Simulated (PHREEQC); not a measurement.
## Metal-bearing waste water: speciation

A solution holds 41 mmol/kgw CdCl2, 0.28 mmol/kgw CuCl2 and 10 mmol/kgw NaF, at 25 °C. Closed to the air; pH follows from the charge balance.

All values are PHREEQC results (ion-association model, wateq4f.dat), not measurements.

**Question.** Give the saturation index SI = log(IAP/K) of CdF2 (CdF2), CdOHCl (CdOHCl), Cu(OH)2 (Cu(OH)2), Cd(OH)2 (Cd(OH)2), Tenorite (CuO), before anything precipitates. Which could form?

**Answer.** CdF2 -3.58; CdOHCl -1.26; Cu(OH)2 -0.72; Cd(OH)2 -4.05; Tenorite +0.30. Supersaturated: Tenorite. (pH 5.95.)
